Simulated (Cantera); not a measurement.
What does this Cantera script print?

```python
import numpy as np
import cantera as ct

gas = ct.Solution("gri30.yaml")
gas.TPX = 1725, 120000, {'C2H4': 1, 'O2': 6.12, 'N2': 23}
reactor = ct.IdealGasReactor(gas, energy="on", clone=False)
net = ct.ReactorNet([reactor])
net.rtol, net.atol = 1e-08, 1e-16
show = ['C2H4', 'O2', 'CH2CO', 'NO2', 'CH2O']
times = np.geomspace(3e-06, 3, 12)

steps = ct.SolutionArray(gas, extra=["t"])
rows = []
print(f"{'t/s':>10s}{'T/K':>9s}{'P/Pa':>11s}" + "".join(f"{s:>11s}" for s in show))
for t in times:
    while net.time < t:
        t_next = net.step()
        steps.append(gas.state, t=t_next)
    rows.append([np.interp(t, steps.t, y) for y in (steps.T, steps.P, *steps(*show).X.T)])
    print(f"{t:10.3e}{rows[-1][0]:9.1f}{rows[-1][1]:11.4g}" + "".join(f"{x:11.3e}" for x in rows[-1][2:]))
rate = np.gradient(steps.T, steps.t)
print("integrator steps:", len(steps.t))
if steps.T.max() > steps.T[0] + 200:
    print(f"time of steepest temperature rise: {steps.t[rate.argmax()]:.4e} s")
gas.TPX = 1725, 120000, {'C2H4': 1, 'O2': 6.12, 'N2': 23}
gas.equilibrate("UV")
print(f"equilibrium (UV): T = {gas.T:.1f} K  " + "  ".join(f"{s} {gas[s].X[0]:.3e}" for s in show))
```

Result:

```
       t/s      T/K       P/Pa       C2H4         O2      CH2CO        NO2       CH2O
 3.000e-06   1724.8    1.2e+05  3.317e-02  2.032e-01  1.022e-06  1.041e-18  2.902e-07
 1.053e-05   1729.0  1.204e+05  3.131e-02  2.011e-01  6.666e-04  7.001e-13  2.392e-04
 3.699e-05   2498.3  1.807e+05  3.543e-25  1.001e-01  3.848e-18  7.210e-08  4.250e-11
 1.299e-04   2737.1   1.95e+05  3.276e-26  1.004e-01  6.152e-19  1.034e-06  3.128e-11
 4.560e-04   2774.0   1.97e+05  2.806e-26  9.790e-02  5.276e-19  4.801e-06  2.962e-11
 1.601e-03   2760.1  1.958e+05  2.470e-26  9.318e-02  4.695e-19  1.139e-05  2.810e-11
 5.621e-03   2754.1  1.953e+05  2.334e-26  9.116e-02  4.456e-19  1.413e-05  2.747e-11
 1.974e-02   2754.0  1.953e+05  2.332e-26  9.113e-02  4.452e-19  1.418e-05  2.746e-11
 6.930e-02   2754.0  1.953e+05  2.332e-26  9.113e-02  4.452e-19  1.418e-05  2.746e-11
 2.433e-01   2754.0  1.953e+05  2.332e-26  9.113e-02  4.452e-19  1.418e-05  2.746e-11
 8.544e-01   2754.0  1.953e+05  2.332e-26  9.113e-02  4.452e-19  1.418e-05  2.746e-11
 3.000e+00   2754.0  1.953e+05  2.332e-26  9.113e-02  4.452e-19  1.418e-05  2.746e-11
integrator steps: 1593
time of steepest temperature rise: 1.5725e-05 s
equilibrium (UV): T = 2754.0 K  C2H4 2.910e-26  O2 9.113e-02  CH2CO 5.273e-19  NO2 1.418e-05  CH2O 2.746e-11
```

Detailed kinetics in Cantera: GRI-Mech 3.0 (53 species, 325 reactions). GRI-Mech 3.0 was tuned for natural gas; its chemistry of ethylene as a main component is partial and can be far from experiment.
